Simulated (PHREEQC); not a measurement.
PHREEQC input (ion-association model, wateq4f.dat):

```
SOLUTION_SPECIES
  PO4-3 + 3H+ = H3PO4  # constants of phreeqc.dat
    -log_k 21.721
    -delta_h -10.1 kJ
SOLUTION 1
  temp 25
  units mg/L
  pH 2.83
  pe 8.4
  Na 149
  K 64.2
  Ca 75.7
  Mg 11.5
  Cl 108
  S(6) 595 as SO4
  F 4.54
  Cu(2) 6.93
  Zn 0.417
  O(0) 1.43
  P 0.91 as PO4
END
```

Output:

```
Initial solution 1.

-----------------------------Solution composition------------------------------

	Elements           Molality       Moles

	Ca                1.891e-03   1.891e-03
	Cl                3.049e-03   3.049e-03
	Cu(2)             1.092e-04   1.092e-04
	F                 2.392e-04   2.392e-04
	K                 1.644e-03   1.644e-03
	Mg                4.735e-04   4.735e-04
	Na                6.488e-03   6.488e-03
	O(0)              8.947e-05   8.947e-05
	P                 9.591e-06   9.591e-06
	S(6)              6.200e-03   6.200e-03
	Zn                6.386e-06   6.386e-06

----------------------------Description of solution----------------------------

                                       pH  =   2.830
                                       pe  =   8.400
                        Activity of water  =   1.000
                 Ionic strength (mol/kgw)  =   2.030e-02
                       Mass of water (kg)  =   1.000e+00
                 Total alkalinity (eq/kg)  =  -2.301e-03
                       Temperature (°C)  =  25.00
                  Electrical balance (eq)  =  -3.066e-04
 Percent error, 100*(Cat-|An|)/(Cat+|An|)  =  -1.14
                               Iterations  =   9
                                  Total H  = 1.110148e+02
                                  Total O  = 5.553114e+01

---------------------------------Redox couples---------------------------------

	Redox couple             pe  Eh (volts)

	O(-2)/O(0)          17.6032      1.0413

----------------------------Distribution of species----------------------------

                                               Log       Log       Log    mole V
   Species          Molality    Activity  Molality  Activity     Gamma  cm³/mol

   H+              1.664e-03   1.479e-03    -2.779    -2.830    -0.051      0.00
   OH-             7.812e-12   6.766e-12   -11.107   -11.170    -0.062     (0)
   H2O             5.551e+01   9.996e-01     1.744    -0.000     0.000     18.07
Ca            1.891e-03
   Ca+2            1.412e-03   8.275e-04    -2.850    -3.082    -0.232     (0)
   CaSO4           4.729e-04   4.751e-04    -3.325    -3.323     0.002     (0)
   CaHSO4+         4.732e-06   4.117e-06    -5.325    -5.385    -0.060     (0)
   CaF+            5.803e-07   5.080e-07    -6.236    -6.294    -0.058     (0)
   CaH2PO4+        1.668e-07   1.459e-07    -6.778    -6.836    -0.058     (0)
   CaHPO4          1.307e-10   1.313e-10    -9.884    -9.882     0.002     (0)
   CaOH+           1.058e-13   9.281e-14   -12.976   -13.032    -0.057     (0)
   CaPO4-          2.400e-16   2.100e-16   -15.620   -15.678    -0.058     (0)
Cl            3.049e-03
   Cl-             3.049e-03   2.643e-03    -2.516    -2.578    -0.062     (0)
   CuCl+           3.920e-07   3.404e-07    -6.407    -6.468    -0.061     (0)
   ZnCl+           2.184e-08   1.897e-08    -7.661    -7.722    -0.061     (0)
   CuCl2           4.809e-10   4.831e-10    -9.318    -9.316     0.002     (0)
   ZnCl2           5.224e-11   5.248e-11   -10.282   -10.280     0.002     (0)
   ZnCl3-          1.792e-13   1.556e-13   -12.747   -12.808    -0.061     (0)
   ZnOHCl          1.570e-13   1.577e-13   -12.804   -12.802     0.002     (0)
   CuCl3-          5.215e-15   4.530e-15   -14.283   -14.344    -0.061     (0)
   ZnCl4-2         3.545e-16   2.061e-16   -15.450   -15.686    -0.236     (0)
   CuCl4-2         1.032e-19   5.999e-20   -18.986   -19.222    -0.236     (0)
Cu(2)         1.092e-04
   Cu+2            8.071e-05   4.786e-05    -4.093    -4.320    -0.227     (0)
   CuSO4           2.799e-05   2.812e-05    -4.553    -4.551     0.002     (0)
   CuCl+           3.920e-07   3.404e-07    -6.407    -6.468    -0.061     (0)
   CuF+            7.058e-08   6.140e-08    -7.151    -7.212    -0.060     (0)
   CuCl2           4.809e-10   4.831e-10    -9.318    -9.316     0.002     (0)
   CuOH+           3.724e-10   3.235e-10    -9.429    -9.490    -0.061     (0)
   Cu(OH)2         4.546e-13   4.568e-13   -12.342   -12.340     0.002     (0)
   Cu2(OH)2+2      7.994e-14   4.579e-14   -13.097   -13.339    -0.242     (0)
   CuCl3-          5.215e-15   4.530e-15   -14.283   -14.344    -0.061     (0)
   CuCl4-2         1.032e-19   5.999e-20   -18.986   -19.222    -0.236     (0)
   Cu(OH)3-        2.138e-23   1.860e-23   -22.670   -22.730    -0.060     (0)
   Cu(OH)4-2       4.379e-33   2.508e-33   -32.359   -32.601    -0.242     (0)
F             2.392e-04
   HF              1.556e-04   1.564e-04    -3.808    -3.806     0.002     (0)
   F-              8.139e-05   7.049e-05    -4.089    -4.152    -0.062     (0)
   MgF+            1.071e-06   9.329e-07    -5.970    -6.030    -0.060     (0)
   CaF+            5.803e-07   5.080e-07    -6.236    -6.294    -0.058     (0)
   NaF             2.251e-07   2.261e-07    -6.648    -6.646     0.002     (0)
   CuF+            7.058e-08   6.140e-08    -7.151    -7.212    -0.060     (0)
   H2F2            6.343e-08   6.372e-08    -7.198    -7.196     0.002     (0)
   HF2-            4.884e-08   4.230e-08    -7.311    -7.374    -0.062     (0)
   ZnF+            3.052e-09   2.655e-09    -8.515    -8.576    -0.060     (0)
H(0)          4.887e-26
   H2              2.443e-26   2.455e-26   -25.612   -25.610     0.002     (0)
K             1.644e-03
   K+              1.611e-03   1.396e-03    -2.793    -2.855    -0.062     (0)
   KSO4-           3.227e-05   2.824e-05    -4.491    -4.549    -0.058     (0)
   KHPO4-          9.005e-13   7.879e-13   -12.046   -12.104    -0.058     (0)
Mg            4.735e-04
   Mg+2            3.379e-04   2.003e-04    -3.471    -3.698    -0.227     (0)
   MgSO4           1.345e-04   1.351e-04    -3.871    -3.869     0.002     (0)
   MgF+            1.071e-06   9.329e-07    -5.970    -6.030    -0.060     (0)
   MgH2PO4+        5.142e-08   4.499e-08    -7.289    -7.347    -0.058     (0)
   MgHPO4          4.276e-11   4.297e-11   -10.369   -10.367     0.002     (0)
   MgOH+           5.588e-13   4.915e-13   -12.253   -12.308    -0.056     (0)
   MgPO4-          7.836e-17   6.857e-17   -16.106   -16.164    -0.058     (0)
Na            6.488e-03
   Na+             6.396e-03   5.574e-03    -2.194    -2.254    -0.060     (0)
   NaSO4-          9.188e-05   8.040e-05    -4.037    -4.095    -0.058     (0)
   NaF             2.251e-07   2.261e-07    -6.648    -6.646     0.002     (0)
   NaHPO4-         3.594e-12   3.145e-12   -11.444   -11.502    -0.058     (0)
O(0)          8.947e-05
   O2              4.473e-05   4.494e-05    -4.349    -4.347     0.002     (0)
P             9.591e-06
   H2PO4-          7.878e-06   6.893e-06    -5.104    -5.162    -0.058     (0)
   H3PO4           1.494e-06   1.501e-06    -5.826    -5.824     0.002     (0)
   CaH2PO4+        1.668e-07   1.459e-07    -6.778    -6.836    -0.058     (0)
   MgH2PO4+        5.142e-08   4.499e-08    -7.289    -7.347    -0.058     (0)
   HPO4-2          4.977e-10   2.894e-10    -9.303    -9.539    -0.236     (0)
   CaHPO4          1.307e-10   1.313e-10    -9.884    -9.882     0.002     (0)
   MgHPO4          4.276e-11   4.297e-11   -10.369   -10.367     0.002     (0)
   NaHPO4-         3.594e-12   3.145e-12   -11.444   -11.502    -0.058     (0)
   KHPO4-          9.005e-13   7.879e-13   -12.046   -12.104    -0.058     (0)
   CaPO4-          2.400e-16   2.100e-16   -15.620   -15.678    -0.058     (0)
   MgPO4-          7.836e-17   6.857e-17   -16.106   -16.164    -0.058     (0)
   PO4-3           2.988e-19   8.819e-20   -18.525   -19.055    -0.530     (0)
S(6)          6.200e-03
   SO4-2           4.959e-03   2.878e-03    -2.305    -2.541    -0.236     (0)
   HSO4-           4.751e-04   4.138e-04    -3.323    -3.383    -0.060     (0)
   CaSO4           4.729e-04   4.751e-04    -3.325    -3.323     0.002     (0)
   MgSO4           1.345e-04   1.351e-04    -3.871    -3.869     0.002     (0)
   NaSO4-          9.188e-05   8.040e-05    -4.037    -4.095    -0.058     (0)
   KSO4-           3.227e-05   2.824e-05    -4.491    -4.549    -0.058     (0)
   CuSO4           2.799e-05   2.812e-05    -4.553    -4.551     0.002     (0)
   CaHSO4+         4.732e-06   4.117e-06    -5.325    -5.385    -0.060     (0)
   ZnSO4           1.790e-06   1.799e-06    -5.747    -5.745     0.002     (0)
   Zn(SO4)2-2      7.345e-08   4.208e-08    -7.134    -7.376    -0.242     (0)
Zn            6.386e-06
   Zn+2            4.497e-06   2.667e-06    -5.347    -5.574    -0.227     (0)
   ZnSO4           1.790e-06   1.799e-06    -5.747    -5.745     0.002     (0)
   Zn(SO4)2-2      7.345e-08   4.208e-08    -7.134    -7.376    -0.242     (0)
   ZnCl+           2.184e-08   1.897e-08    -7.661    -7.722    -0.061     (0)
   ZnF+            3.052e-09   2.655e-09    -8.515    -8.576    -0.060     (0)
   ZnCl2           5.224e-11   5.248e-11   -10.282   -10.280     0.002     (0)
   ZnOH+           2.271e-12   1.976e-12   -11.644   -11.704    -0.060     (0)
   ZnCl3-          1.792e-13   1.556e-13   -12.747   -12.808    -0.061     (0)
   ZnOHCl          1.570e-13   1.577e-13   -12.804   -12.802     0.002     (0)
   ZnCl4-2         3.545e-16   2.061e-16   -15.450   -15.686    -0.236     (0)
   Zn(OH)2         1.526e-17   1.533e-17   -16.816   -16.814     0.002     (0)
   Zn(OH)3-        3.767e-26   3.277e-26   -25.424   -25.484    -0.060     (0)
   Zn(OH)4-2       6.128e-36   3.510e-36   -35.213   -35.455    -0.242     (0)

------------------------------Saturation indices-------------------------------

  Phase               SI** log IAP   log K(298 K,   1 atm)

  Antlerite       -12.47     -4.18    8.29  Cu3(OH)4SO4
  Atacamite       -10.07     -2.73    7.34  Cu2(OH)3Cl
  Bianchite        -6.35     -8.12   -1.76  ZnSO4:6H2O
  Brochantite     -18.18     -2.84   15.34  Cu4(OH)6SO4
  Brucite         -14.88      1.96   16.84  Mg(OH)2
  Chalcanthite     -4.22     -6.86   -2.64  CuSO4:5H2O
  Cu(OH)2          -7.30      1.34    8.64  Cu(OH)2
  Cu3(PO4)2       -14.22    -51.07  -36.85  Cu3(PO4)2
  Cu3(PO4)2:3H2O  -15.95    -51.07  -35.12  Cu3(PO4)2:3H2O
  CuF2            -12.00    -12.62   -0.62  CuF2
  CuF2:2H2O        -8.07    -12.62   -4.55  CuF2:2H2O
  CuOCuSO4        -17.05     -5.52   11.53  CuO:CuSO4
  CuSO4            -9.87     -6.86    3.01  CuSO4
  Epsomite         -4.10     -6.24   -2.14  MgSO4:7H2O
  Fluorapatite    -22.09    -39.69  -17.60  Ca5(PO4)3F
  Fluorite         -0.79    -11.39  -10.60  CaF2
  Goslarite        -6.16     -8.12   -1.96  ZnSO4:7H2O
  Gypsum           -1.04     -5.62   -4.58  CaSO4:2H2O
  H2(g)           -22.46    -25.61   -3.15  H2
  H2O(g)           -1.51     -0.00    1.51  H2O
  Halite           -6.41     -4.83    1.58  NaCl
  Hydroxyapatite  -29.29    -32.71   -3.42  Ca5(PO4)3OH
  Langite         -19.63     -2.84   16.79  Cu4(OH)6SO4:H2O
  Melanothallite  -13.21     -9.48    3.73  CuCl2
  Mirabilite       -5.94     -7.05   -1.11  Na2SO4:10H2O
  O2(g)            -1.45     -4.35   -2.89  O2
  Portlandite     -20.22      2.58   22.80  Ca(OH)2
  Tenorite         -6.28      1.34    7.62  CuO
  Thenardite       -6.87     -7.05   -0.18  Na2SO4
  Zincite(c)      -11.05      0.09   11.14  ZnO
  Zincosite       -11.12     -8.11    3.01  ZnSO4
  Zn(OH)2-a       -12.36      0.09   12.45  Zn(OH)2
  Zn(OH)2-b       -11.66      0.09   11.75  Zn(OH)2
  Zn(OH)2-c       -12.11      0.09   12.20  Zn(OH)2
  Zn(OH)2-e       -11.41      0.09   11.50  Zn(OH)2
  Zn(OH)2-g       -11.62      0.09   11.71  Zn(OH)2
  Zn2(OH)2SO4     -15.53     -8.03    7.50  Zn2(OH)2SO4
  Zn2(OH)3Cl      -20.44     -5.24   15.20  Zn2(OH)3Cl
  Zn3(PO4)2:4w    -22.79    -54.83  -32.04  Zn3(PO4)2:4H2O
  Zn3O(SO4)2      -35.16    -16.14   19.02  ZnO:2ZnSO4
  Zn4(OH)6SO4     -36.26     -7.86   28.40  Zn4(OH)6SO4
  Zn5(OH)8Cl2     -48.89    -10.39   38.50  Zn5(OH)8Cl2
  ZnCl2           -17.76    -10.73    7.03  ZnCl2
  ZnF2            -12.36    -13.88   -1.52  ZnF2
  ZnMetal         -48.13    -22.37   25.76  Zn
  ZnO(a)          -11.22      0.09   11.31  ZnO
  ZnSO4:H2O        -7.55     -8.12   -0.57  ZnSO4:H2O

**For a gas, SI = log10(fugacity). Fugacity = pressure * phi / 1 atm.
  For ideal gases, phi = 1.
```

Precipitation was switched off in this run. H3PO4, which wateq4f.dat lacks, is added to it with the constant of phreeqc.dat. The database has no phosphate complexes of Cu, Zn. Rows of some solids may be left out of the saturation table.
